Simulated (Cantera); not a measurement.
Charge: 1 mol Al, 13 mol NH3, 1.8 mol CO, at 700 °C and 133 Pa.

These are equilibrium values from Cantera (NASA tables, ideal gas, pure condensed phases), not measurements of a reactor. Candidate condensed phases: Al, AlN, Al2O3, C, C6H6, C7H8, C8H18, H2O; 148 gas species. The numbers say what is thermodynamically allowed, not how fast it happens.

Base state: H2 0.741, N2 0.247, CO 0.0114, CH4 9.42e-5 (mole fractions); condensed: Al2O3(s) + C(graphite).

Problem. What changes in the equilibrium state with this change: temperature from 700 °C to 1600 °C?

Solution. 
```csv
species,before,after
H2,0.741,0.665
N2,0.247,0.224
CO,0.0114,0.0618
Al,<1e-9,0.0335
H,2.55e-8,0.0144
AlH,<1e-9,0.000375
Al2O,<1e-9,0.000315
"Al2O3(s), mol",0.500,0
"C(graphite), mol",1.50,0
```

Problem. What changes in the equilibrium state with this change: pressure from 133 Pa to 54000 Pa?

Solution. 
```csv
species,before,after
H2,0.741,0.698
N2,0.247,0.256
CH4,9.42e-5,0.0338
CO,0.0114,0.00950
NH3,2.96e-7,0.000112
H2O,7.01e-6,0.00223
CO2,1.74e-7,4.88e-5
"Al2O3(s), mol",0.500,0.500
"C(graphite), mol",1.50,0.699
```
